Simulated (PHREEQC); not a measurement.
# Reverse-osmosis reject

Synthetic water in mmol/kgw, 25 °C, pH 6.28:

| constituent | mmol/kgw |
|---|---|
| Na | 167 |
| K | 0.163 |
| Ca | 7.37 |
| Mg | 8.5 |
| Cl | 170 |
| S(6) | 15.7 |
| Alkalinity (meq/kgw) | 1.17e-06 |
| Ba | 0.02 |

Cl is adjusted to close the charge balance.
Valence states are taken as typed.

Equilibrium calculation in PHREEQC: Pitzer model, pitzer.dat.

Precipitation was switched off in this run.

### Question
Predict the activity of water, osmotic coefficient, specific conductance.

### Answer
activity of water 0.994; osmotic coefficient 0.897; specific conductance 19000 µS/cm.

### Question
In which forms is C present?

### Answer
HCO3- 54 %, CO2 46 % of the C.

Saturation is exceeded, for instance for Barite; the values hold only as long as no solid forms. Complexes and solids missing from the database can't appear.
